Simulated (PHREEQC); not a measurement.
Model water analysis in mmol/kgw, 5 °C, pH 6.74:

```csv
constituent,mmol/kgw
Na,105
K,0.00427
Ca,2.85
Mg,4.47
Cl,117
S(6),2.87
Alkalinity (meq/kgw),0.00171
Ba,0.02
Si,1.4
```

Valence states are taken as typed.

Equilibrium calculation in PHREEQC: Pitzer model, pitzer.dat.

### Question
The ionic strength comes out as 0.131 mol/kgw. What activity coefficients do HCO3-, Mg+2, SO4-2, Cl-, K+ get?

### Answer
HCO3- 0.87, Mg+2 0.36, SO4-2 0.26, Cl- 0.75, K+ 0.76. Single-ion values are on the MacInnes scale.

This is a speciation only: nothing precipitates in the calculation. Saturation is exceeded, for instance for Barite; the values hold only as long as no solid forms. Away from 25 °C the constants follow the database's enthalpies or fits; those with neither stay at their 25 °C values.
